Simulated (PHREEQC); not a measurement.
Synthetic water in mg/L, 40 °C, pH 6.49, pe 9.9: Na 38.7; K 11.6; Ca 243; Mg 660; Cl 1080; S(6) as SO4 1180; Alkalinity as HCO3 774; B 0.107; Sr 0.888; Cu(2) 9.09; Ba 2.75; N(5) as NO3 50.5.

Valence states are taken as typed.

All values are PHREEQC results (ion-association model, wateq4f.dat), not measurements.

Precipitation was switched off in this run.

Question: What ionic strength, charge-balance error does the model give?

Answer: ionic strength 0.0840 mol/kgw; charge-balance error 0.2 %.

Question: In which forms is Ca present?

Answer: Ca+2 80 %, CaSO4 15 %, CaHCO3+ 5.2 % of the Ca.

The solution is supersaturated, for example in Barite, Malachite, so a real one may precipitate; this is no full list. Species that the database lacks are ignored. At this temperature some constants are extrapolated from 25 °C, and those without enthalpy data are left unchanged.
